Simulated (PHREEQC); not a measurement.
PHREEQC input (ion-association model, wateq4f.dat):

```
SOLUTION_MASTER_SPECIES
  Tma  Tma+  0  Tma  74.145  # tetramethylammonium, taken as a free cation
SOLUTION_SPECIES
  Tma+ = Tma+
    -log_k 0
    -gamma 4.0 0
SOLUTION 1
  temp 61
  units mol/kgw
  pH 7 charge
  B 0.033
  F 0.132
  Na 0.033
  Tma 0.0016
END
```

Output (species under 1e-10 mol/kgw left out):

```
Initial solution 1.

-----------------------------Solution composition------------------------------

	Elements           Molality       Moles

	B                 3.300e-02   3.300e-02
	F                 1.320e-01   1.320e-01
	Na                3.300e-02   3.300e-02
	Tma               1.600e-03   1.600e-03

----------------------------Description of solution----------------------------

                                       pH  =   3.095      Charge balance
                                       pe  =   4.000
                        Activity of water  =   0.999
                 Ionic strength (mol/kgw)  =   3.548e-02
                       Mass of water (kg)  =   1.000e+00
                 Total alkalinity (eq/kg)  =  -9.740e-02
                       Temperature (°C)  =  61.00
                  Electrical balance (eq)  =   1.167e-13
 Percent error, 100*(Cat-|An|)/(Cat+|An|)  =   0.00
                               Iterations  =   9
                                  Total H  = 1.110333e+02
                                  Total O  = 5.551744e+01

----------------------------Distribution of species----------------------------

                                               Log       Log       Log    mole V
   Species          Molality    Activity  Molality  Activity     Gamma  cm³/mol

   H+              9.338e-04   8.027e-04    -3.030    -3.095    -0.066      0.00
   OH-             1.479e-10   1.218e-10    -9.830    -9.914    -0.084     (0)
   H2O             5.551e+01   9.986e-01     1.744    -0.001     0.000     18.33
B             3.300e-02
   BF4-            2.716e-02   2.213e-02    -1.566    -1.655    -0.089     (0)
   BF3OH-          2.445e-03   1.992e-03    -2.612    -2.701    -0.089     (0)
   H3BO3           1.980e-03   1.996e-03    -2.703    -2.700     0.004     (0)
   BF2(OH)2-       1.411e-03   1.150e-03    -2.850    -2.939    -0.089     (0)
   BF(OH)3-        4.831e-06   3.936e-06    -5.316    -5.405    -0.089     (0)
   H2BO3-          3.157e-09   2.572e-09    -8.501    -8.590    -0.089     (0)
F             1.320e-01
   BF4-            2.716e-02   2.213e-02    -1.566    -1.655    -0.089     (0)
   HF              8.433e-03   8.502e-03    -2.074    -2.070     0.004     (0)
   F-              4.297e-03   3.538e-03    -2.367    -2.451    -0.084     (0)
   BF3OH-          2.445e-03   1.992e-03    -2.612    -2.701    -0.089     (0)
   BF2(OH)2-       1.411e-03   1.150e-03    -2.850    -2.939    -0.089     (0)
   HF2-            1.606e-04   1.323e-04    -3.794    -3.879    -0.084     (0)
   NaF             5.538e-05   5.584e-05    -4.257    -4.253     0.004     (0)
   H2F2            4.689e-05   4.728e-05    -4.329    -4.325     0.004     (0)
   BF(OH)3-        4.831e-06   3.936e-06    -5.316    -5.405    -0.089     (0)
Na            3.300e-02
   Na+             3.294e-02   2.743e-02    -1.482    -1.562    -0.080     (0)
   NaF             5.538e-05   5.584e-05    -4.257    -4.253     0.004     (0)
Tma           1.600e-03
   Tma+            1.600e-03   1.324e-03    -2.796    -2.878    -0.082     (0)

------------------------------Saturation indices-------------------------------

  Phase               SI** log IAP   log K(334 K,   1 atm)

  H2(g)           -14.19    -17.48   -3.29  H2
  H2O(g)           -0.68     -0.00    0.68  H2O
  O2(g)           -43.99    -47.06   -3.07  O2

**For a gas, SI = log10(fugacity). Fugacity = pressure * phi / 1 atm.
  For ideal gases, phi = 1.
```

No solid was allowed to form. (CH3)4N+ isn't in the database: it is added as a free cation with an ion size of 4 Å. At this temperature some constants are extrapolated from 25 °C, and those without enthalpy data are left unchanged. Real BF4- forms and hydrolyses slowly; the run takes it at equilibrium. Rows of some solids may be left out of the saturation table. The pe isn't typed and stays at its default of 4, so the indices of metals, sulfur and redox gases mean little. Solids whose constants lack an enthalpy keep their 25 °C log K in the table.
